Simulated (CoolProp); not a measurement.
The fluid at 298.15 K and 0.764 MPa is compressed adiabatically to 4.66 MPa with isentropic efficiency 0.75. The same conditions are run with several fluids, on thermodynamics alone (safety and materials aside).

Computed with CoolProp (reference Helmholtz-energy equation of state of each fluid (CF4 (R14): Platzer 1990; R125: Lemmon 2005; hydrogen sulfide: Lemmon 2006; ethylene: Smukala 2000; R1123: Akasaka 2020)). The equations of Platzer and Polt are older, rougher fits.

Task: Rank CF4 (R14), R125, hydrogen sulfide, ethylene, R1123 by work (kJ/kg), highest first.

Result: ethylene (238), hydrogen sulfide (205), CF4 (R14) (74.1), R1123 (69.7), R125 (41.6)

```tsv
fluid	final temperature (K)	final phase	final density (kg/m³)
CF4 (R14)	404.4	supercritical	126
R125	380.7	supercritical	273
hydrogen sulfide	508.1	gas	40.1
ethylene	444.5	gas	37.8
R1123	398.6	supercritical	144
```
